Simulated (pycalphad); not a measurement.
Si-Sn solution, phase liquid, at 2350 K; mixing quantities and activities refer to the pure elements in the same phase at that temperature, stable or not.

Source of the numbers: pycalphad with the COST 507 light-alloy database (1999); pressure 1 atm. The data set is of 1999 and partly superseded.

The enthalpy of mixing at x = 0.5 is 6.34 kJ/mol.

Take a regular solution with Ω = 4 ΔH(0.5). How do its activities of Sn, and those of an ideal solution, compare with the assessed ones?

Ω = 25.4 kJ/mol, a = x exp[Ω(1 − x)²/RT].

```
x(Sn)  ideal  regular  assessed  assessed / regular
-----  -----  -------  --------  ------------------
0.02    0.02   0.0696    0.0966                 1.4
0.05    0.05    0.161     0.206                 1.3
0.1      0.1    0.286     0.328                 1.1
0.2      0.2    0.459     0.460                 1.0
0.3      0.3    0.567     0.538                0.95
0.4      0.4    0.638     0.602                0.94
0.5      0.5    0.692     0.664                0.96
0.6      0.6    0.739     0.726                0.98
0.7      0.7    0.787     0.787                 1.0
0.8      0.8    0.843     0.848                 1.0
0.9      0.9    0.912     0.915                 1.0
0.95    0.95    0.953     0.954                 1.0
0.98    0.98    0.981     0.981                 1.0
```
The regular model is symmetric and has no excess entropy; the assessment has an excess entropy of 0.0 J/(mol K) at x = 0.5, and ΔH = 4.62 at x = 0.2 against 4.01 kJ/mol at 0.8.
